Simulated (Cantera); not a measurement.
Mixture: C2H4 : O2 : N2 = 1 : 2 : 7.52 (molar parts), equivalence ratio 1.5, at 100000 Pa, adiabatic and at constant volume. Ignition delay is the time to a rise of 400 K.

Cantera simulation using GRI-Mech 3.0 (53 species, 325 reactions); the numbers are that mechanism's predictions, not measurements. GRI-Mech 3.0 was tuned for natural gas; its chemistry of ethylene as a main component is partial and can be far from experiment.

Task: What does this change do: constant pressure in place of constant volume?

Result: 
| quantity | before | after |
|---|---|---|
| delay at 1200 K | 0.509 ms | 0.515 ms |
| delay at 1350 K | 64.0 µs | 66.7 µs |
| delay at 1500 K | 27.2 µs | 28.9 µs |
| delay at 1650 K | 15.5 µs | 16.7 µs |
| apparent activation energy between 1575 and 1725 K | 73 kJ/mol | 72 kJ/mol |
Where the delays flatten at high temperature, the 400 K rule measures the pace of heat release, not the induction time.
